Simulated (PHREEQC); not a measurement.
Part of a PHREEQC output (ion-association model, wateq4f.dat) (species under 1e-09 mol/kgw left out):

```
Initial solution 1.

-----------------------------Solution composition------------------------------

	Elements           Molality       Moles

	Cl                3.300e-02   3.300e-02
	Na                8.000e-03   8.000e-03
	S(6)              2.700e-02   2.700e-02
	Zn                2.300e-02   2.300e-02

----------------------------Description of solution----------------------------

                                       pH  =   1.832      Charge balance
                                       pe  =   4.000
                        Activity of water  =   0.998
                 Ionic strength (mol/kgw)  =   8.127e-02
                       Mass of water (kg)  =   1.000e+00
                 Total alkalinity (eq/kg)  =  -3.300e-02
                       Temperature (°C)  =  72.00
                  Electrical balance (eq)  =   1.514e-14
 Percent error, 100*(Cat-|An|)/(Cat+|An|)  =   0.00
                               Iterations  =   9
                                  Total H  = 1.110454e+02
                                  Total O  = 5.561422e+01

----------------------------Distribution of species----------------------------

                                               Log       Log       Log    mole V
   Species          Molality    Activity  Molality  Activity     Gamma  cm³/mol

   H+              1.795e-02   1.474e-02    -1.746    -1.832    -0.086      0.00
   H2O             5.551e+01   9.983e-01     1.744    -0.001     0.000     18.45
Cl            3.300e-02
   Cl-             3.000e-02   2.284e-02    -1.523    -1.641    -0.118     (0)
   ZnCl+           2.871e-03   2.200e-03    -2.542    -2.658    -0.115     (0)
   ZnCl2           6.080e-05   6.195e-05    -4.216    -4.208     0.008     (0)
   ZnCl3-          2.643e-06   2.026e-06    -5.578    -5.693    -0.115     (0)
   ZnCl4-2         8.649e-08   3.199e-08    -7.063    -7.495    -0.432     (0)
Na            8.000e-03
   Na+             7.874e-03   6.121e-03    -2.104    -2.213    -0.109     (0)
   NaSO4-          1.257e-04   9.861e-05    -3.901    -4.006    -0.105     (0)
S(6)          2.700e-02
   HSO4-           1.505e-02   1.164e-02    -1.823    -1.934    -0.112     (0)
   SO4-2           6.769e-03   2.485e-03    -2.169    -2.605    -0.435     (0)
   ZnSO4           4.668e-03   4.757e-03    -2.331    -2.323     0.008     (0)
   Zn(SO4)2-2      1.948e-04   7.028e-05    -3.710    -4.153    -0.443     (0)
   NaSO4-          1.257e-04   9.861e-05    -3.901    -4.006    -0.105     (0)
Zn            2.300e-02
   Zn+2            1.520e-02   5.974e-03    -1.818    -2.224    -0.406     (0)
   ZnSO4           4.668e-03   4.757e-03    -2.331    -2.323     0.008     (0)
   ZnCl+           2.871e-03   2.200e-03    -2.542    -2.658    -0.115     (0)
   Zn(SO4)2-2      1.948e-04   7.028e-05    -3.710    -4.153    -0.443     (0)
   ZnCl2           6.080e-05   6.195e-05    -4.216    -4.208     0.008     (0)
   ZnCl3-          2.643e-06   2.026e-06    -5.578    -5.693    -0.115     (0)
   ZnCl4-2         8.649e-08   3.199e-08    -7.063    -7.495    -0.432     (0)
   ZnOH+           1.245e-08   9.651e-09    -7.905    -8.015    -0.111     (0)

------------------------------Saturation indices-------------------------------

  Phase               SI** log IAP   log K(345 K,   1 atm)

  Bianchite        -3.05     -4.83   -1.78  ZnSO4:6H2O
  Goslarite        -3.20     -4.83   -1.63  ZnSO4:7H2O
  H2(g)           -11.66    -14.99   -3.33  H2
  H2O(g)           -0.46     -0.00    0.46  H2O
  Halite           -5.53     -3.85    1.67  NaCl
  Mirabilite       -7.82     -7.04    0.78  Na2SO4:10H2O
  O2(g)           -46.21    -49.30   -3.09  O2
  Thenardite       -6.79     -7.03   -0.24  Na2SO4
  Zincite(c)       -7.52      1.44    8.96  ZnO
  Zincosite        -5.92     -4.83    1.09  ZnSO4
  Zn(OH)2-a       -11.01      1.44   12.45  Zn(OH)2
  Zn(OH)2-b       -10.31      1.44   11.75  Zn(OH)2
  Zn(OH)2-c       -10.76      1.44   12.20  Zn(OH)2
  Zn(OH)2-e       -10.06      1.44   11.50  Zn(OH)2
  Zn(OH)2-g       -10.27      1.44   11.71  Zn(OH)2
  Zn2(OH)2SO4     -10.89     -3.39    7.50  Zn2(OH)2SO4
  Zn2(OH)3Cl      -15.80     -0.60   15.20  Zn2(OH)3Cl
  Zn3O(SO4)2      -21.05     -8.22   12.83  ZnO:2ZnSO4
  Zn4(OH)6SO4     -28.91     -0.51   28.40  Zn4(OH)6SO4
  Zn5(OH)8Cl2     -38.25      0.25   38.50  Zn5(OH)8Cl2
  ZnCl2           -10.79     -5.51    5.29  ZnCl2
  ZnMetal         -32.31    -10.22   22.09  Zn
  ZnO(a)           -9.87      1.44   11.31  ZnO
  ZnSO4:H2O        -3.20     -4.83   -1.63  ZnSO4:H2O

**For a gas, SI = log10(fugacity). Fugacity = pressure * phi / 1 atm.
  For ideal gases, phi = 1.
```

**Question.** What share of the Na does its main species hold, and what mean charge does dissolved Na carry?

**Answer.** Na+ holds 98 % of the Na; over all its species the charge per Na is 0.97.

No solid was allowed to form. Constants without temperature data keep their 25 °C values here. Rows of some solids may be left out of the saturation table. The pe isn't typed and stays at its default of 4, so the indices of metals, sulfur and redox gases mean little. Solids whose constants lack an enthalpy keep their 25 °C log K in the table.
